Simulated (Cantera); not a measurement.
## CH₃SiH₃ + CH₄ + H₂ (silicon carbide growth)

A closed system holds: 1 mol CH₃SiH₃, 2.4 mol CH₄, 1.2 mol H₂.

Equilibrium computed with Cantera from the NASA thermochemical tables; the gas is ideal and each condensed phase is pure. Candidate condensed phases: C, C₆H₆, C₇H₈, C₈H₁₈, Si, SiC; 87 gas species. The feed counts by its element totals alone. Kinetics and transport are ignored.

Task: Map the stable condensed phases over T = 1098, 1248, 1398, 1548, 1698, 1848, 1998, 2148, 2298, 2448, 2598 K and P in Pa = 100, 240, 560, 1300, 3200, 7500, 18000, 42000, 100000.

Result: 
```
T in K \ P in Pa
            100    240    560   1300   3200   7500  18000  42000 100000
   2598       A      A      A      A      A      B      B      B      B
   2448       A      A      A      B      B      B      B      B      B
   2298       A      B      B      B      B      B      B      B      B
   2148       B      B      B      B      B      B      B      B      B
   1998       B      B      B      B      B      B      B      B      B
   1848       B      B      B      B      B      B      B      B      B
   1698       B      B      B      B      B      B      B      B      B
   1548       B      B      B      B      B      B      B      B      B
   1398       B      B      B      B      B      B      B      B      B
   1248       B      B      B      B      B      B      B      B      B
   1098       B      B      B      B      B      B      B      B      B
```
A: C; B: C + SiC.
